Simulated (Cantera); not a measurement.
# Equilibrium for abatement and gas-phase synthesis: SF6 + H2O + O2

A closed system holds: 1 mol SF6, 1.1 mol H2O, 0.52 mol O2, equilibrated at 120000 Torr.

These are equilibrium values from Cantera (NASA tables, ideal gas, pure condensed phases), not measurements of a reactor. Candidate condensed phases: H2O, H2SO4, S; 43 gas species. The ideal-gas law is rough above about 30 bar. The tables' values for SOF2, SF5 are old estimates; treat these amounts as uncertain. Equilibrium is a limit: real reactors are often held back by kinetics, nucleation or transport.

```tsv
T (K)	x HF	x SO2F2	x O2	x SF6	x F	x SF4	x H2F2	x SOF2
1275	0.590	0.148	0.140	0.121	5.84e-5	1.94e-5	0.00105	7.19e-6
1325	0.590	0.148	0.140	0.121	0.000117	4.33e-5	0.000951	1.53e-5
1375	0.590	0.148	0.140	0.121	0.000225	9.11e-5	0.000869	3.09e-5
1425	0.590	0.148	0.140	0.121	0.000410	0.000182	0.000800	5.93e-5
1475	0.590	0.148	0.140	0.121	0.000720	0.000346	0.000741	0.000109
1525	0.590	0.148	0.140	0.120	0.00122	0.000631	0.000690	0.000192
1575	0.589	0.147	0.140	0.120	0.00199	0.00110	0.000645	0.000325
1625	0.588	0.147	0.140	0.119	0.00315	0.00186	0.000606	0.000532
```
x: gas mole fraction; nothing condenses.

From 1275 K to 1625 K nothing is condensed.
